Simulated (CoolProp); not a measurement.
A single-stage vapour-compression cycle with R1123: evaporating at 294.15 K (dew point), condensing at 316.15 K (bubble point), superheat 5 K, subcooling 8 K, compressor efficiency 0.6, no pressure losses. Each further row changes one setting.

Model: reference Helmholtz-energy equation of state, Akasaka 2020, in CoolProp.

| case | cooling COP | pressure ratio | discharge temperature (K) | refrigerating effect (kJ/kg) | volumetric capacity (kJ/m³) |
|---|---|---|---|---|---|
| as stated | 6.60 | 1.69 | 332.9 | 128 | 10900 |
| evaporating temperature 299.15 K | 8.88 | 1.49 | 330.1 | 128 | 12700 |
| condensing temperature 311.15 K | 8.98 | 1.50 | 325.4 | 136 | 11700 |
| subcooling 13 K | 7.07 | 1.69 | 332.9 | 137 | 11700 |
| superheat 15 K | 6.59 | 1.69 | 343.1 | 139 | 11000 |
| compressor efficiency 0.5 | 5.50 | 1.69 | 335.7 | 128 | 10900 |
